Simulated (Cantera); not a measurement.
Input: 1 mol C, 0.031 mol CO₂, 1.2 mol H₂, equilibrated at 750 Torr.

Method: chemical equilibrium by Gibbs-energy minimisation in Cantera with the NASA 1993 tables (ideal gas, pure condensed phases). Candidate condensed phases: C, C₆H₆, C₇H₈, C₈H₁₈, H₂O; 110 gas species. Rates play no part. All values below are at 1073 K.

Base state: H₂ 0.911, CO 0.0453, CH₄ 0.0381, H₂O 0.00537, CO₂ 0.000289 (mole fractions); condensed: C(graphite).

Q: What changes in the equilibrium state with this change: C replaced by acetone?

A: 
```json
[
 {"species": "H₂", "before": "0.911", "after": "0.766"},
 {"species": "CO", "before": "0.0453", "after": "0.184"},
 {"species": "CH₄", "before": "0.0381", "after": "0.0270"},
 {"species": "H₂O", "before": "0.00537", "after": "0.0183"},
 {"species": "CO₂", "before": "0.000289", "after": "0.00477"},
 {"species": "C(graphite), mol", "before": "0.930", "after": "1.95"}
]
```
The feed counts by its element totals alone.
